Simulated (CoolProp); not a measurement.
R1234yf at 298.15 K and 1.27 MPa flows at 11 m/s in a round tube of 25 mm bore and 0.25 µm roughness, fully developed (64/Re and Nu = 3.66 if laminar; Colebrook and Gnielinski if turbulent). Each further row changes one setting.

Model: reference Helmholtz-energy equation of state, Lemmon 2022, in CoolProp.

```json
[
 {"case": "as stated", "Reynolds number": "2040000", "Darcy friction factor": "0.0107", "pressure drop (Pa/m)": "28400", "heat-transfer coefficient (W/(m² K))": "14500", "mass flow (kg/h)": "21300"},
 {"case": "velocity 22 m/s", "Reynolds number": "4090000", "Darcy friction factor": "0.00980", "pressure drop (Pa/m)": "104000", "heat-transfer coefficient (W/(m² K))": "26900", "mass flow (kg/h)": "42600"},
 {"case": "diameter 50 mm", "Reynolds number": "4090000", "Darcy friction factor": "0.00955", "pressure drop (Pa/m)": "12700", "heat-transfer coefficient (W/(m² K))": "13200", "mass flow (kg/h)": "85200"}
]
```

Viscosity comes from a separate model (Bell 2016), an estimate that may be off by 10 % or more. Thermal conductivity comes from a separate model (Perkins 2011).
